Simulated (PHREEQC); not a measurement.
## Alkaline etch or developer: speciation

Solution (25 °C): 0.0061 mol LiOH and 4e-08 mol H4SiO4 per kg of water. Closed to the air; pH follows from the charge balance.

All values are PHREEQC results (ion-association model, phreeqc.dat), not measurements.

Give the saturation index SI = log(IAP/K) of Chalcedony (SiO2), Quartz (SiO2), before anything precipitates. Which could form?

Chalcedony -5.82; Quartz -5.39. All of them are undersaturated. (pH 11.74.)
